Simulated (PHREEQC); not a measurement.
PHREEQC input (ion-association model, phreeqc.dat):

```
SOLUTION 1
  temp 25
  pressure 300
  units mmol/kgw
  pH 7 charge
  Cl 0.68
  Pb 0.34
  N(5) 63
  K 31
  Cd 16
END
```

Output:

```
Initial solution 1.

-----------------------------Solution composition------------------------------

	Elements           Molality       Moles

	Cd                1.600e-02   1.600e-02
	Cl                6.800e-04   6.800e-04
	K                 3.100e-02   3.100e-02
	N(5)              6.300e-02   6.300e-02
	Pb                3.400e-04   3.400e-04

----------------------------Description of solution----------------------------

                                       pH  =   5.776      Charge balance
                                       pe  =   4.000
    Specific Conductance (µS/cm,  25°C)  = 6933
                        Density (g/cm³)  =   1.01537
                               Volume (L)  =   0.99177
                        Activity of water  =   0.998
                 Ionic strength (mol/kgw)  =   7.759e-02
                       Mass of water (kg)  =   1.000e+00
                 Total alkalinity (eq/kg)  =   4.350e-14
                       Temperature (°C)  =  25.00
                           Pressure (atm)  = 300.00
                  Electrical balance (eq)  =   1.480e-12
 Percent error, 100*(Cat-|An|)/(Cat+|An|)  =   0.00
                               Iterations  =   5
                                  Total H  = 1.110124e+02
                                  Total O  = 5.569522e+01

----------------------------Distribution of species----------------------------

                                               Log       Log       Log    mole V
   Species          Molality    Activity  Molality  Activity     Gamma  cm³/mol

   H+              1.999e-06   1.675e-06    -5.699    -5.776    -0.077      0.00
   OH-             9.909e-09   7.762e-09    -8.004    -8.110    -0.106     -2.78
   H2O             5.551e+01   9.981e-01     1.744    -0.001     0.000     17.83
Cd            1.600e-02
   Cd+2            1.489e-02   6.048e-03    -1.827    -2.218    -0.391    -15.58
   CdNO3+          8.684e-04   6.932e-04    -3.061    -3.159    -0.098     18.19
   CdCl+           2.390e-04   1.908e-04    -3.622    -3.719    -0.098      6.56
   CdOH+           3.861e-07   3.082e-07    -6.413    -6.511    -0.098     (0)
   CdCl2           2.762e-07   2.812e-07    -6.559    -6.551     0.008     23.14
   CdOHCl          6.216e-08   6.328e-08    -7.206    -7.199     0.008     (0)
   Cd2OH+3         5.731e-08   7.546e-09    -7.242    -8.122    -0.881     (0)
   CdCl3-          5.459e-11   4.358e-11   -10.263   -10.361    -0.098     69.53
   Cd(OH)2         1.205e-11   1.227e-11   -10.919   -10.911     0.008     (0)
   Cd(OH)3-        1.278e-18   1.020e-18   -17.893   -17.991    -0.098     (0)
   Cd(OH)4-2       1.659e-26   6.739e-27   -25.780   -26.171    -0.391     (0)
Cl            6.800e-04
   Cl-             4.388e-04   3.455e-04    -3.358    -3.462    -0.104     18.47
   CdCl+           2.390e-04   1.908e-04    -3.622    -3.719    -0.098      6.56
   PbCl+           1.569e-06   1.253e-06    -5.804    -5.902    -0.098      8.88
   CdCl2           2.762e-07   2.812e-07    -6.559    -6.551     0.008     23.14
   CdOHCl          6.216e-08   6.328e-08    -7.206    -7.199     0.008     (0)
   PbCl2           6.186e-10   6.298e-10    -9.209    -9.201     0.008     34.34
   CdCl3-          5.459e-11   4.358e-11   -10.263   -10.361    -0.098     69.53
   PbCl3-          1.890e-13   1.509e-13   -12.724   -12.821    -0.098     63.93
   PbCl4-2         5.066e-17   2.057e-17   -16.295   -16.687    -0.391     98.17
H(0)          2.754e-23
   H2              1.377e-23   1.402e-23   -22.861   -22.853     0.008     28.48
K             3.100e-02
   K+              3.100e-02   2.435e-02    -1.509    -1.614    -0.105     10.11
N(5)          6.300e-02
   NO3-            6.203e-02   4.816e-02    -1.207    -1.317    -0.110     29.37
   CdNO3+          8.684e-04   6.932e-04    -3.061    -3.159    -0.098     18.19
   PbNO3+          1.035e-04   8.261e-05    -3.985    -4.083    -0.098     (0)
O(0)          0.000e+00
   O2              0.000e+00   0.000e+00   -46.955   -46.947     0.008     29.99
Pb            3.400e-04
   Pb+2            2.335e-04   9.481e-05    -3.632    -4.023    -0.391    -12.88
   PbNO3+          1.035e-04   8.261e-05    -3.985    -4.083    -0.098     (0)
   PbCl+           1.569e-06   1.253e-06    -5.804    -5.902    -0.098      8.88
   PbOH+           1.466e-06   1.171e-06    -5.834    -5.932    -0.098     (0)
   Pb2OH+3         1.612e-08   2.123e-09    -7.793    -8.673    -0.881     (0)
   PbCl2           6.186e-10   6.298e-10    -9.209    -9.201     0.008     34.34
   Pb(OH)2         3.316e-10   3.375e-10    -9.479    -9.472     0.008     (0)
   Pb3(OH)4+2      5.206e-13   2.114e-13   -12.284   -12.675    -0.391     (0)
   PbCl3-          1.890e-13   1.509e-13   -12.724   -12.821    -0.098     63.93
   Pb(OH)3-        3.598e-15   2.872e-15   -14.444   -14.542    -0.098     (0)
   PbCl4-2         5.066e-17   2.057e-17   -16.295   -16.687    -0.391     98.17
   Pb(OH)4-2       1.201e-20   4.877e-21   -19.920   -20.312    -0.391     (0)

------------------------------Saturation indices-------------------------------

  Phase               SI** log IAP   log K(298 K, 300 atm)

  Cd(OH)2          -4.21      9.33   13.54  Cd(OH)2
  H2(g)           -19.60    -22.85   -3.25  H2
  H2O(g)           -1.41     -0.00    1.41  H2O
  O2(g)           -43.90    -46.95   -3.05  O2
  Pb(OH)2          -0.50      7.53    8.03  Pb(OH)2
  Sylvite          -6.02     -5.08    0.95  KCl

**For a gas, SI = log10(fugacity). Fugacity = pressure * phi / 1 atm.
  For ideal gases, phi = 1.
```

No solid was allowed to form. Under pressure, the constants of complexes without a molar volume in the database are unreliable. Rows of some solids may be left out of the saturation table. The pe isn't typed and stays at its default of 4, so the indices of metals, sulfur and redox gases mean little. Solids without a molar volume get a wrong pressure term in the table.
